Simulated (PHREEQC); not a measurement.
Reverse-osmosis permeate

Model water analysis in mg/kgw, 25 °C, pH 5.89, pe 8.3:

```
constituent          mg/kgw
------------------  -------
Na                      1.3
K                      1.01
Ca                    0.594
Mg                    0.305
Cl                    0.782
S(6) as SO4             2.5
Alkalinity as HCO3      3.6
Br                  0.00192
F                   0.00477
```

Valence states are taken as typed.

Model: ion-association model, wateq4f.dat, run in PHREEQC.

Give the saturation index SI = log(IAP/K) of Magnesite (MgCO3), Gypsum (CaSO4:2H2O), before anything precipitates. Which could form?

Magnesite -5.57; Gypsum -4.89. All of them are undersaturated. (pH 5.89.)
